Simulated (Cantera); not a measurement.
Cantera run, input and output.

```python
import numpy as np
import cantera as ct

gas = ct.Solution("gri30.yaml", transport_model="mixture-averaged")
show = ['CH4', 'CO2', 'NH3']

rows = []
print(f"{'T/K':>7s}{'rho':>11s}{'cp':>10s}{'mu':>11s}{'lambda':>11s}{'Pr':>7s}" + "".join(f"{'D_' + s:>11s}" for s in show))
for T in [400, 550, 700, 850, 1000, 1150]:
    gas.TPX = T, 1333, {'CH3OH': 0.72, 'NH3': 0.74}
    Pr = gas.cp_mass * gas.viscosity / gas.thermal_conductivity
    D = [gas.mix_diff_coeffs_mole[gas.species_index(s)] for s in show]
    rows.append([gas.density, gas.cp_mass, gas.viscosity, gas.thermal_conductivity, Pr, *D])
    print(f"{T:7g}{gas.density:11.4e}{gas.cp_mass:10.1f}{gas.viscosity:11.4e}"
          f"{gas.thermal_conductivity:11.4e}{Pr:7.3f}" + "".join(f"{d:11.4e}" for d in D))
print("SI units: kg/m3, J/kg/K, Pa s, W/m/K, m2/s")
```

Output:

```
    T/K        rho        cp         mu     lambda     Pr      D_CH4      D_CO2      D_NH3
    400 9.7932e-03    1839.2 1.3549e-05 3.5465e-02  0.703 2.4838e-03 1.7225e-03 2.0012e-03
    550 7.1223e-03    2188.3 1.8691e-05 5.7633e-02  0.710 4.5087e-03 3.1861e-03 3.7777e-03
    700 5.5961e-03    2501.4 2.3593e-05 8.2358e-02  0.717 6.9844e-03 5.0022e-03 6.0331e-03
    850 4.6086e-03    2751.5 2.8202e-05 1.0819e-01  0.717 9.8618e-03 7.1304e-03 8.7138e-03
   1000 3.9173e-03    2982.2 3.2525e-05 1.3434e-01  0.722 1.3106e-02 9.5417e-03 1.1780e-02
   1150 3.4063e-03    3168.9 3.6588e-05 1.6036e-01  0.723 1.6691e-02 1.2214e-02 1.5200e-02
SI units: kg/m3, J/kg/K, Pa s, W/m/K, m2/s
```

Cantera simulation using GRI-Mech 3.0 (53 species, 325 reactions); the numbers are that mechanism's predictions, not measurements. Polar gases are described roughly by these parameters. The composition is frozen, though it would react at the higher temperatures.
